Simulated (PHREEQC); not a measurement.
PHREEQC input (ion-association model, wateq4f.dat):

```
SOLUTION 1
  temp 20
  units mol/kgw
  pH 7 charge
  F 0.192064
  Cs 0.00015
  Si 0.000319
END
```

Output (species under 1e-12 mol/kgw left out):

```
Initial solution 1.

-----------------------------Solution composition------------------------------

	Elements           Molality       Moles

	Cs                1.500e-04   1.500e-04
	F                 1.921e-01   1.921e-01
	Si                3.190e-04   3.190e-04

----------------------------Description of solution----------------------------

                                       pH  =   1.971      Charge balance
                                       pe  =   4.000
                        Activity of water  =   0.997
                 Ionic strength (mol/kgw)  =   1.224e-02
                       Mass of water (kg)  =   1.000e+00
                 Total alkalinity (eq/kg)  =  -1.919e-01
                       Temperature (°C)  =  20.00
                  Electrical balance (eq)  =   7.806e-18
 Percent error, 100*(Cat-|An|)/(Cat+|An|)  =   0.00
                               Iterations  =  19
                                  Total H  = 1.112031e+02
                                  Total O  = 5.550622e+01

----------------------------Distribution of species----------------------------

                                               Log       Log       Log    mole V
   Species          Molality    Activity  Molality  Activity     Gamma  cm³/mol

   H+              1.177e-02   1.068e-02    -1.929    -1.971    -0.042      0.00
   H2O             5.551e+01   9.972e-01     1.744    -0.001     0.000     18.05
Cs            1.500e-04
   Cs+             1.500e-04   1.341e-04    -3.824    -3.872    -0.049     (0)
F             1.921e-01
   HF              1.058e-01   1.061e-01    -0.976    -0.974     0.001     (0)
   H2F2            3.495e-02   3.505e-02    -1.457    -1.455     0.001     (0)
   F-              8.116e-03   7.239e-03    -2.091    -2.140    -0.050     (0)
   HF2-            3.168e-03   2.826e-03    -2.499    -2.549    -0.050     (0)
   SiF6-2          3.190e-04   2.062e-04    -3.496    -3.686    -0.189     (0)
Si            3.190e-04
   SiF6-2          3.190e-04   2.062e-04    -3.496    -3.686    -0.189     (0)

------------------------------Saturation indices-------------------------------

  Phase               SI** log IAP   log K(293 K,   1 atm)

  Chalcedony       -9.73    -13.34   -3.61  SiO2
  Cristobalite     -9.69    -13.34   -3.66  SiO2
  H2(g)           -11.94    -15.07   -3.13  H2
  H2O(g)           -1.64     -0.00    1.64  H2O
  O2(g)           -61.03    -63.88   -2.85  O2
  Quartz           -9.29    -13.34   -4.06  SiO2
  Silicagel       -10.27    -13.34   -3.07  SiO2
  SiO2(a)         -10.59    -13.34   -2.75  SiO2

**For a gas, SI = log10(fugacity). Fugacity = pressure * phi / 1 atm.
  For ideal gases, phi = 1.
```

This is a speciation only: nothing precipitates in the calculation. wateq4f.dat counts part of the HF as a dimer, H2F2, which phreeqc.dat doesn't know; its constant is uncertain. SiF6-2 is the database's only silicon fluoride. Rows of some solids may be left out of the saturation table. The pe isn't typed and stays at its default of 4, so the indices of metals, sulfur and redox gases mean little.
